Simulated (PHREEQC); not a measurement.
Predominance of Cd at 25 °C: total Cd 0.0001 mol/kgw, in an inert sodium salt; pH is set by adding NaOH or an inert acid, and the ionic strength runs from 0.10 to 0.63 mol/kgw over the map. No CO2 enters from the air. The second axis is log10 of total C(4) in mol/kgw; Cd is present as Cd, under 0.21 atm of O2. The run lets Cd(OH)2, Otavite precipitate or redissolve, and no other solid.  Each point names the form that holds most of the Cd.

Computed with PHREEQC (ion-association model, wateq4f.dat).

```
log total C(4) | pH from 1 to 13 in steps of 0.75
    -1 | 11111122222222233
 -1.42 | 11111122222222233
 -1.83 | 11111112222222233
 -2.25 | 11111112222222333
 -2.67 | 11111112222222333
 -3.08 | 11111111222222333
  -3.5 | 11111111222223333
 -3.92 | 11111111122223333
 -4.33 | 11111111111233333
 -4.75 | 11111111111333333
 -5.17 | 11111111111333333
 -5.58 | 11111111111333333
    -6 | 11111111111333333
```

Key: 1 = Cd+2, 2 = Otavite (solid), 3 = Cd(OH)2 (solid).

Phases and species missing from the database can't appear, and slow reactions may keep a real system off this map.
